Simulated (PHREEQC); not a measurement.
PHREEQC input (ion-association model, wateq4f.dat):

```
SOLUTION 1
  temp 35
  units mol/kgw
  pH 7 charge
  F 0.0118
  N(-3) 0.0097
  S(6) 0.0066
END
```

Output:

```
Initial solution 1.

-----------------------------Solution composition------------------------------

	Elements           Molality       Moles

	F                 1.180e-02   1.180e-02
	N(-3)             9.700e-03   9.700e-03
	S(6)              6.600e-03   6.600e-03

----------------------------Description of solution----------------------------

                                       pH  =   2.456      Charge balance
                                       pe  =   4.000
                        Activity of water  =   0.999
                 Ionic strength (mol/kgw)  =   1.814e-02
                       Mass of water (kg)  =   1.000e+00
                 Total alkalinity (eq/kg)  =  -1.530e-02
                       Temperature (°C)  =  35.00
                  Electrical balance (eq)  =  -1.316e-12
 Percent error, 100*(Cat-|An|)/(Cat+|An|)  =  -0.00
                               Iterations  =   7
                                  Total H  = 1.110665e+02
                                  Total O  = 5.553262e+01

----------------------------Distribution of species----------------------------

                                               Log       Log       Log    mole V
   Species          Molality    Activity  Molality  Activity     Gamma  cm³/mol

   H+              3.925e-03   3.499e-03    -2.406    -2.456    -0.050      0.00
   OH-             6.743e-12   5.866e-12   -11.171   -11.232    -0.061     (0)
   H2O             5.551e+01   9.995e-01     1.744    -0.000     0.000     18.12
F             1.180e-02
   HF              9.576e-03   9.616e-03    -2.019    -2.017     0.002     (0)
   F-              1.753e-03   1.525e-03    -2.756    -2.817    -0.061     (0)
   H2F2            1.662e-04   1.669e-04    -3.779    -3.778     0.002     (0)
   HF2-            6.908e-05   6.009e-05    -4.161    -4.221    -0.061     (0)
H(0)          1.567e-16
   H2              7.837e-17   7.869e-17   -16.106   -16.104     0.002     (0)
N(-3)         9.700e-03
   NH4+            9.356e-03   8.171e-03    -2.029    -2.088    -0.059     (0)
   NH4SO4-         3.439e-04   3.015e-04    -3.464    -3.521    -0.057     (0)
   NH3             2.634e-09   2.634e-09    -8.579    -8.579     0.000     (0)
O(0)          0.000e+00
   O2              0.000e+00   0.000e+00   -57.052   -57.050     0.002     (0)
S(6)          6.600e-03
   SO4-2           4.859e-03   2.864e-03    -2.313    -2.543    -0.230     (0)
   HSO4-           1.397e-03   1.222e-03    -2.855    -2.913    -0.058     (0)
   NH4SO4-         3.439e-04   3.015e-04    -3.464    -3.521    -0.057     (0)

------------------------------Saturation indices-------------------------------

  Phase               SI** log IAP   log K(308 K,   1 atm)

  H2(g)           -12.91    -16.10   -3.19  H2
  H2O(g)           -1.26     -0.00    1.26  H2O
  NH3(g)          -10.16     -8.58    1.58  NH3
  O2(g)           -54.09    -57.05   -2.96  O2

**For a gas, SI = log10(fugacity). Fugacity = pressure * phi / 1 atm.
  For ideal gases, phi = 1.
```

Precipitation was switched off in this run. Rows of some solids may be left out of the saturation table. The pe isn't typed and stays at its default of 4, so the indices of metals, sulfur and redox gases mean little. Solids whose constants lack an enthalpy keep their 25 °C log K in the table.
